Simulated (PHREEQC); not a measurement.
Predominance of Fe at 10 °C: total Fe 3e-07 mol/kgw, Br 0.011, S(6) 0.014, in an inert sodium salt; pH is set by adding NaOH or an inert acid, and the ionic strength runs from 0.18 to 0.31 mol/kgw over the map. No CO2 enters from the air. The second axis is pe, inside the stability field of water, with full redox equilibrium; S(-2) is shut off. The run lets Goethite, Jarosite-Na, Melanterite, Magnetite precipitate or redissolve, and no other solid.  Each point names the form that holds most of the Fe.

Computed with PHREEQC (ion-association model, wateq4f.dat).

Task: Which form predominates at each of these points? (1) pH 13, pe -2.5 (Eh -0.14 V); (2) pH 1, pe 0.5 (Eh 0.03 V); (3) pH 12, pe -10 (Eh -0.56 V); (4) pH 5, pe 11 (Eh 0.62 V); (5) pH 3, pe 8 (Eh 0.45 V); (6) pH 13, pe -11.5 (Eh -0.65 V).

Result: (1) Goethite (solid); (2) Fe+2; (3) Magnetite (solid); (4) Goethite (solid); (5) Fe+2; (6) Magnetite (solid).

Phases and species missing from the database can't appear, and slow reactions may keep a real system off this map. Away from 25 °C the constants follow the database's enthalpies or fits; those with neither stay at their 25 °C values. Solid Fe(OH)2 and iron metal are not in the database. Bromine and chlorine redox is not in the database.
